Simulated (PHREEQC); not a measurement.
PHREEQC input (ion-association model, phreeqc.dat):

```
SOLUTION 1
  temp 18
  units mol/kgw
  pH 7 charge
  Cl 0.0049
  S(6) 0.0043
  Zn 0.0043
  K 0.0026
END
```

Output:

```
Initial solution 1.

-----------------------------Solution composition------------------------------

	Elements           Molality       Moles

	Cl                4.900e-03   4.900e-03
	K                 2.600e-03   2.600e-03
	S(6)              4.300e-03   4.300e-03
	Zn                4.300e-03   4.300e-03

----------------------------Description of solution----------------------------

                                       pH  =   2.750      Charge balance
                                       pe  =   4.000
    Specific Conductance (µS/cm,  18°C)  = 1591
                        Density (g/cm³)  =   0.99946
                               Volume (L)  =   1.00151
                        Activity of water  =   1.000
                 Ionic strength (mol/kgw)  =   1.794e-02
                       Mass of water (kg)  =   1.000e+00
                 Total alkalinity (eq/kg)  =  -2.300e-03
                       Temperature (°C)  =  18.00
                  Electrical balance (eq)  =   8.666e-11
 Percent error, 100*(Cat-|An|)/(Cat+|An|)  =   0.00
                               Iterations  =   6
                                  Total H  = 1.110147e+02
                                  Total O  = 5.552342e+01

----------------------------Distribution of species----------------------------

                                               Log       Log       Log    mole V
   Species          Molality    Activity  Molality  Activity     Gamma  cm³/mol

   H+              1.987e-03   1.777e-03    -2.702    -2.750    -0.048      0.00
   OH-             3.747e-12   3.274e-12   -11.426   -11.485    -0.059     -4.33
   H2O             5.551e+01   9.997e-01     1.744    -0.000     0.000     18.04
Cl            4.900e-03
   Cl-             4.880e-03   4.271e-03    -2.312    -2.370    -0.058     17.91
   ZnCl+           1.965e-05   1.721e-05    -4.707    -4.764    -0.057    -21.52
   ZnCl2           7.448e-08   7.479e-08    -7.128    -7.126     0.002    117.20
   ZnCl3-          3.918e-10   3.433e-10    -9.407    -9.464    -0.057     16.18
   ZnOHCl          1.627e-10   1.634e-10    -9.789    -9.787     0.002     (0)
   ZnCl4-2         1.156e-12   6.942e-13   -11.937   -12.159    -0.222    144.51
H(0)          4.784e-17
   H2              2.392e-17   2.402e-17   -16.621   -16.619     0.002     28.61
K             2.600e-03
   K+              2.571e-03   2.248e-03    -2.590    -2.648    -0.058      8.84
   KSO4-           2.915e-05   2.570e-05    -4.535    -4.590    -0.055     33.98
O(0)          0.000e+00
   O2              0.000e+00   0.000e+00   -61.456   -61.455     0.002     29.80
S(6)          4.300e-03
   SO4-2           3.076e-03   1.844e-03    -2.512    -2.734    -0.222     13.82
   ZnSO4           8.368e-04   8.403e-04    -3.077    -3.076     0.002     22.96
   HSO4-           3.131e-04   2.747e-04    -3.504    -3.561    -0.057     39.83
   KSO4-           2.915e-05   2.570e-05    -4.535    -4.590    -0.055     33.98
   Zn(SO4)2-2      2.246e-05   1.331e-05    -4.649    -4.876    -0.227    -19.15
Zn            4.300e-03
   Zn+2            3.421e-03   2.054e-03    -2.466    -2.687    -0.222    -24.58
   ZnSO4           8.368e-04   8.403e-04    -3.077    -3.076     0.002     22.96
   Zn(SO4)2-2      2.246e-05   1.331e-05    -4.649    -4.876    -0.227    -19.15
   ZnCl+           1.965e-05   1.721e-05    -4.707    -4.764    -0.057    -21.52
   ZnCl2           7.448e-08   7.479e-08    -7.128    -7.126     0.002    117.20
   ZnOH+           8.384e-10   7.356e-10    -9.077    -9.133    -0.057     (0)
   ZnCl3-          3.918e-10   3.433e-10    -9.407    -9.464    -0.057     16.18
   ZnOHCl          1.627e-10   1.634e-10    -9.789    -9.787     0.002     (0)
   ZnCl4-2         1.156e-12   6.942e-13   -11.937   -12.159    -0.222    144.51
   Zn(OH)2         8.149e-15   8.182e-15   -14.089   -14.087     0.002     (0)
   Zn(OH)3-        1.659e-23   1.455e-23   -22.780   -22.837    -0.057     (0)
   Zn(OH)4-2       2.190e-33   1.298e-33   -32.660   -32.887    -0.227     (0)

------------------------------Saturation indices-------------------------------

  Phase               SI** log IAP   log K(291 K,   1 atm)

  H2(g)           -13.54    -16.62   -3.08  H2
  H2O(g)           -1.69     -0.00    1.69  H2O
  O2(g)           -58.62    -61.45   -2.84  O2
  Sylvite          -5.88     -5.02    0.86  KCl
  Zn(OH)2(e)       -8.69      2.81   11.50  Zn(OH)2

**For a gas, SI = log10(fugacity). Fugacity = pressure * phi / 1 atm.
  For ideal gases, phi = 1.
```

No solid was allowed to form. Species that the database lacks are ignored. Rows of some solids may be left out of the saturation table. The pe isn't typed and stays at its default of 4, so the indices of metals, sulfur and redox gases mean little. Solids whose constants lack an enthalpy keep their 25 °C log K in the table.
